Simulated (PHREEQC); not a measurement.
Metal-bearing waste water

Consider water at 25 °C with 0.003 mol Pb(NO3)2, 0.078 mol CuCl2, 7.4e-05 mol NaH2PO4 and 0.011 mol NaCl per kg of water. Closed to the air; pH follows from the charge balance.

All values are PHREEQC results (ion-association model, wateq4f.dat), not measurements.

Each row changes one thing in this solution. Precipitation was switched off in this run.

```tsv
case	pH	ionic strength (mol/kgw)	Cl- (mol/kgw)	Cu+2 (mol/kgw)	CuCl+ (mol/kgw)	PbCl+ (mol/kgw)	SI of Tenorite (CuO)	SI of Cotunnite (PbCl2)
as made	4.31	0.231	0.155	0.0687	0.00891	0.00174	-0.67	-0.68
diluted 10-fold with water	4.82	0.0249	0.0164	0.00759	0.000190	7.80e-5	-0.35	-2.86
0.00094 mol/kgw CaBr2 added	4.31	0.234	0.155	0.0687	0.00888	0.00172	-0.67	-0.69
diluted 5-fold with water	4.66	0.0491	0.0325	0.0149	0.000631	0.000218	-0.44	-2.15
NaCl replaced by NaNO3 at the same molality	4.31	0.232	0.145	0.0693	0.00838	0.00169	-0.67	-0.73
temperature from 25 to 90 °C	3.77	0.157	0.117	0.0327	0.0428	0.00239	-0.08	-1.99
temperature from 25 to 10 °C	4.49	0.240	0.160	0.0732	0.00458	0.00149	-0.87	-0.35
```

Some of these states are supersaturated (in Clpyromorphite, Hxypyromorphite, Atacamite, for instance). H3PO4, which wateq4f.dat lacks, is added to it with the constant of phreeqc.dat. Away from 25 °C the constants follow the database's enthalpies or fits; those with neither stay at their 25 °C values. The database has no phosphate complexes of Pb, Cu.
